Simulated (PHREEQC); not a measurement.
PHREEQC input (ion-association model, phreeqc.dat):

```
SOLUTION 1
  temp 30
  units mol/kgw
  pH 7 charge
  F 0.262
  Na 0.24
  P 0.088
END
```

Output (species under 1e-12 mol/kgw left out):

```
Initial solution 1.

-----------------------------Solution composition------------------------------

	Elements           Molality       Moles

	F                 2.620e-01   2.620e-01
	Na                2.400e-01   2.400e-01
	P                 8.800e-02   8.800e-02

----------------------------Description of solution----------------------------

                                       pH  =   3.249      Charge balance
                                       pe  =   4.000
    Specific Conductance (µS/cm,  30°C)  = 18115
                        Density (g/cm³)  =   1.01017
                               Volume (L)  =   1.00888
                        Activity of water  =   0.991
                 Ionic strength (mol/kgw)  =   2.331e-01
                       Mass of water (kg)  =   1.000e+00
                 Total alkalinity (eq/kg)  =  -1.100e-01
                       Temperature (°C)  =  30.00
                  Electrical balance (eq)  =   1.087e-15
 Percent error, 100*(Cat-|An|)/(Cat+|An|)  =   0.00
                               Iterations  =   9
                                  Total H  = 1.112984e+02
                                  Total O  = 5.585822e+01

----------------------------Distribution of species----------------------------

                                               Log       Log       Log    mole V
   Species          Molality    Activity  Molality  Activity     Gamma  cm³/mol

   H+              7.140e-04   5.643e-04    -3.146    -3.249    -0.102      0.00
   OH-             3.722e-11   2.577e-11   -10.429   -10.589    -0.160     -3.25
   H2O             5.551e+01   9.906e-01     1.744    -0.004     0.000     18.09
F             2.620e-01
   F-              1.173e-01   8.121e-02    -0.931    -1.090    -0.160     -0.84
   HF              7.133e-02   7.526e-02    -1.147    -1.123     0.023     12.71
   HF2-            3.290e-02   2.430e-02    -1.483    -1.614    -0.132     22.70
   NaF             7.602e-03   8.021e-03    -2.119    -2.096     0.023      7.44
Na            2.400e-01
   Na+             2.324e-01   1.717e-01    -0.634    -0.765    -0.132     -0.66
   NaF             7.602e-03   8.021e-03    -2.119    -2.096     0.023      7.44
   NaHPO4-         3.138e-06   2.307e-06    -5.503    -5.637    -0.134     51.26
P             8.800e-02
   H2PO4-          8.289e-02   6.093e-02    -1.082    -1.215    -0.134     33.82
   H3PO4           5.087e-03   5.367e-03    -2.294    -2.270     0.023     47.66
   HPO4-2          2.465e-05   6.891e-06    -4.608    -5.162    -0.554      8.31
   NaHPO4-         3.138e-06   2.307e-06    -5.503    -5.637    -0.134     51.26

------------------------------Saturation indices-------------------------------

  Phase               SI** log IAP   log K(303 K,   1 atm)

  H2(g)           -14.56    -17.67   -3.11  H2
  H2O(g)           -1.38     -0.00    1.38  H2O
  O2(g)           -52.54    -55.46   -2.93  O2

**For a gas, SI = log10(fugacity). Fugacity = pressure * phi / 1 atm.
  For ideal gases, phi = 1.
```

Precipitation was switched off in this run. Rows of some solids may be left out of the saturation table. The pe isn't typed and stays at its default of 4, so the indices of metals, sulfur and redox gases mean little. The printed conductance leaves out ions that have no diffusion coefficient in the database.
